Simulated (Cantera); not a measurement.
# Adiabatic ignition

An adiabatic, constant-pressure homogeneous reactor starts with 1.99 % C2H4, 11.3 % O2, 86.7 % N2, equivalence ratio 0.53, at 1650 K and 7.90 bar.

Detailed kinetics in Cantera: GRI-Mech 3.0 (53 species, 325 reactions). GRI-Mech 3.0 was tuned for natural gas; its chemistry of ethylene as a main component is partial and can be far from experiment.

```csv
t (s),T (K),x C2H4,x O2,x H2O,x CH2,x HCO,x NO,x C2H
9.00e-6,2057,<1e-12,0.0607,0.0330,8.78e-10,9.03e-8,1.08e-5,<1e-12
2.37e-5,2236,<1e-12,0.0540,0.0355,<1e-12,8.61e-9,5.12e-5,<1e-12
6.24e-5,2311,<1e-12,0.0528,0.0377,<1e-12,4.69e-10,9.65e-5,<1e-12
0.000164,2331,<1e-12,0.0525,0.0384,<1e-12,7.50e-11,0.000145,<1e-12
0.000433,2332,<1e-12,0.0525,0.0385,<1e-12,6.26e-11,0.000240,<1e-12
0.00114,2331,<1e-12,0.0523,0.0385,<1e-12,6.23e-11,0.000483,<1e-12
0.00300,2330,<1e-12,0.0520,0.0385,<1e-12,6.16e-11,0.00109,<1e-12
0.00790,2327,<1e-12,0.0513,0.0385,<1e-12,5.99e-11,0.00249,<1e-12
0.0208,2321,<1e-12,0.0501,0.0385,<1e-12,5.71e-11,0.00501,<1e-12
0.0548,2316,<1e-12,0.0489,0.0386,<1e-12,5.44e-11,0.00749,<1e-12
0.144,2314,<1e-12,0.0485,0.0386,<1e-12,5.38e-11,0.00815,<1e-12
0.380,2314,<1e-12,0.0485,0.0386,<1e-12,5.37e-11,0.00816,<1e-12
1.00,2314,<1e-12,0.0485,0.0386,<1e-12,5.37e-11,0.00816,<1e-12
```
x: mole fraction; the columns are a selection and need not sum to one.

```
Item                                                              Result
---------------------------------  -------------------------------------
time of steepest temperature rise                                5.64 µs
temperature at 1.00 s                                             2314 K
equilibrium temperature                                           2314 K
x(C2H4) at 1.00 s                  <1e-12 (gas-phase equilibrium <1e-12)
x(O2) at 1.00 s                    0.0485 (gas-phase equilibrium 0.0485)
x(H2O) at 1.00 s                   0.0386 (gas-phase equilibrium 0.0386)
```
